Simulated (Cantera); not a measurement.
Cantera run:

```python
import numpy as np
import cantera as ct

gas_names = [...]  # 151 gases of nasa_gas.yaml made of C, H, N, O, Si
cond_names = """
    C(gr) C6H6(L) C7H8(L) C8H18(L),n-octa H2O(s) H2O(L) Si(cr) Si(L) SiC(b) SiO2(Lqz) SiO2(hqz) SiO2(L)
    Si2N2O(s) Si3N4(a)
""".split()


# ... load() reads the species with a 1 bar reference pressure and builds the phases ...
atoms = {
    'SiO2': {'Si': 1, 'O': 2},
    'CH4': {'C': 1, 'H': 4},
    'N2': {'N': 2},
}
top_T = {'C(gr)': 4500, 'SiC(b)': 3050, 'Si2N2O(s)': 2100, 'Si3N4(a)': 2400}  # K; cautious upper limits of use, not melting points


# ... equilibrate(T, P, feed) seeds the gas with the atoms and calls Mixture.equilibrate('TP', solver="vcs", rtol=1e-11, max_steps=5000) ...
results = []
P = 280  # Pa
for T in [1175, 1325, 1475, 1625, 1775, 1925, 2075, 2225, 2375, 2525]:
    for m in [0.52, 0.67, 0.88, 1.1, 1.5, 1.9, 2.5, 3.3]:
        feed = {'SiO2': 1, 'CH4': m, 'N2': 5.4}  # mol
        mix = equilibrate(T, P, feed)
        results.append((T, P, feed, dict(zip(mix.species_names, mix.species_moles))))

for T, P, feed, n in results:
    print(f"{T:7g} {feed['CH4']:10.4g}  " + (" + ".join(c for c in cond_names if n.get(c, 0) > 1e-12) or "gas only"))
```

Output:

```
   1175       0.52  SiO2(hqz) + Si2N2O(s)
   1175       0.67  SiO2(hqz) + Si2N2O(s)
   1175       0.88  SiO2(hqz) + Si2N2O(s)
   1175        1.1  SiO2(hqz) + Si2N2O(s)
   1175        1.5  Si2N2O(s)
   1175        1.9  C(gr) + Si2N2O(s)
   1175        2.5  C(gr) + Si2N2O(s)
   1175        3.3  C(gr) + Si2N2O(s)
   1325       0.52  SiO2(hqz) + Si2N2O(s)
   1325       0.67  SiO2(hqz) + Si2N2O(s)
   1325       0.88  SiO2(hqz) + Si2N2O(s)
   1325        1.1  SiO2(hqz) + Si2N2O(s)
   1325        1.5  Si2N2O(s)
   1325        1.9  C(gr) + Si2N2O(s)
   1325        2.5  C(gr) + Si2N2O(s)
   1325        3.3  C(gr) + Si2N2O(s)
   1475       0.52  SiO2(hqz) + Si2N2O(s)
   1475       0.67  SiO2(hqz) + Si2N2O(s)
   1475       0.88  SiO2(hqz) + Si2N2O(s)
   1475        1.1  SiO2(hqz) + Si2N2O(s)
   1475        1.5  Si2N2O(s)
   1475        1.9  SiC(b) + Si2N2O(s)
   1475        2.5  SiC(b) + Si2N2O(s)
   1475        3.3  C(gr) + SiC(b)
   1625       0.52  SiO2(hqz)
   1625       0.67  SiO2(hqz)
   1625       0.88  SiO2(hqz)
   1625        1.1  Si2N2O(s)
   1625        1.5  SiC(b) + Si2N2O(s)
   1625        1.9  SiC(b) + Si2N2O(s)
   1625        2.5  SiC(b)
   1625        3.3  C(gr) + SiC(b)
   1775       0.52  SiO2(L)
   1775       0.67  SiO2(L)
   1775       0.88  SiO2(L)
   1775        1.1  SiC(b)
   1775        1.5  SiC(b)
   1775        1.9  SiC(b)
   1775        2.5  SiC(b)
   1775        3.3  C(gr) + SiC(b)
   1925       0.52  SiO2(L)
   1925       0.67  SiO2(L)
   1925       0.88  gas only
   1925        1.1  SiC(b)
   1925        1.5  SiC(b)
   1925        1.9  SiC(b)
   1925        2.5  SiC(b)
   1925        3.3  C(gr) + SiC(b)
   2075       0.52  SiO2(L)
   2075       0.67  gas only
   2075       0.88  gas only
   2075        1.1  gas only
   2075        1.5  SiC(b)
   2075        1.9  SiC(b)
   2075        2.5  SiC(b)
   2075        3.3  C(gr) + SiC(b)
   2225       0.52  gas only
   2225       0.67  gas only
   2225       0.88  gas only
   2225        1.1  gas only
   2225        1.5  gas only
   2225        1.9  gas only
   2225        2.5  SiC(b)
   2225        3.3  C(gr) + SiC(b)
   2375       0.52  gas only
   2375       0.67  gas only
   2375       0.88  gas only
   2375        1.1  gas only
   2375        1.5  gas only
   2375        1.9  gas only
   2375        2.5  gas only
   2375        3.3  C(gr)
   2525       0.52  gas only
   2525       0.67  gas only
   2525       0.88  gas only
   2525        1.1  gas only
   2525        1.5  gas only
   2525        1.9  gas only
   2525        2.5  gas only
   2525        3.3  C(gr)
```

Cantera equilibrium calculation (NASA polynomials, part measured and part estimated; ideal gas, pure solids and liquids). N2 is the only nitrogen source here; it is nearly inert below about 1500 K, so the nitride shown seldom forms there in practice. Mutual solubility and eutectic melting of coexisting phases are not modelled. The tables hold silica as quartz up to 1696 K and as liquid above; real silica turns to tridymite and cristobalite and melts near 1996 K.
